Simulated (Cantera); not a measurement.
A perfectly stirred reactor is fed with C₂H₆ : O₂ : N₂ = 1 : 5.15 : 56.6 (molar parts), at 548 Torr; it is adiabatic with a 575 K inlet, and is followed from long to short residence time, starting on the burning branch (τ in s: 0.2, 0.09, 0.04, 0.018, 0.008, 0.0036, 0.0016, 0.00071, 0.00032, 0.00014, 6.3e-05).

Model: GRI-Mech 3.0 (53 species, 325 reactions), integrated in Cantera.

### Question
Predict: blow-out, bracketed by the residence times tried; x(C₂H₆) at τ = 0.200 s; x(O₂) at τ = 0.200 s; x(CH₂CO) at τ = 0.200 s; x(CH₂O) at τ = 0.200 s; x(NO) at τ = 0.200 s; x(C₂H₆) at τ = 3.60 ms; x(O₂) at τ = 3.60 ms.

### Answer
| Item | Result |
|---|---|
| blow-out, bracketed by the residence times tried | burning at 18.0 ms, out at 8.00 ms |
| x(C₂H₆) at τ = 0.200 s | 7.32e-6 |
| x(O₂) at τ = 0.200 s | 0.0264 |
| x(CH₂CO) at τ = 0.200 s | 6.04e-6 |
| x(CH₂O) at τ = 0.200 s | 1.83e-6 |
| x(NO) at τ = 0.200 s | 3.15e-7 |
| x(C₂H₆) at τ = 3.60 ms | 0.0159 |
| x(O₂) at τ = 3.60 ms | 0.0821 |
